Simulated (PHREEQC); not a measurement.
Make-up at 70 °C: 19 mmol/kgw K2CO3, 2.9 mmol/kgw Fe(NO3)3 and 26 mmol/kgw KH2PO4. Closed to the air; pH follows from the charge balance.

Computed with PHREEQC (ion-association model, wateq4f.dat).

Each row changes one thing in this solution. This is a speciation only: nothing precipitates in the calculation.

```tsv
case	pH	ionic strength (mol/kgw)	HCO3- (mol/kgw)	HPO4-2 (mol/kgw)	H2PO4- (mol/kgw)	CO2 (mol/kgw)	SI of Strengite (FePO4:2H2O)	SI of Goethite (FeOOH)
as made	6.85	0.0776	0.0155	0.0136	0.0118	0.00344	+6.13	+9.93
Fe(NO3)3 from 0.0029 to 0.0145 mol/kgw	[?]	0.0774	0.00428	0.00179	0.0241	0.0147	+7.74	[?]
0.0014 mol/kgw NaCl added	6.85	0.0790	0.0155	0.0136	0.0118	0.00345	+6.13	+9.93
K2CO3 from 0.019 to 0.0285 mol/kgw	7.39	0.102	0.0267	0.0202	0.00478	0.00169	+5.22	+9.96
temperature from 70 to 85 °C	6.83	0.0776	0.0151	0.0138	0.0116	0.00389	+5.67	+9.67
K2CO3 replaced by KHCO3 at the same molality	6.08	0.0504	0.00803	0.00385	0.0220	0.0110	+6.90	[?]
```

Q: Fill in the missing entries.

A: 
- Fe(NO3)3 from 0.0029 to 0.0145 mol/kgw, pH: 5.66
- Fe(NO3)3 from 0.0029 to 0.0145 mol/kgw, SI of Goethite (FeOOH): +10.04
- K2CO3 replaced by KHCO3 at the same molality, SI of Goethite (FeOOH): +9.64

Some of these states are supersaturated (in Strengite, Hematite (slow to form), for instance). H3PO4, which wateq4f.dat lacks, is added to it with the constant of phreeqc.dat. At this temperature some constants are extrapolated from 25 °C, and those without enthalpy data are left unchanged.
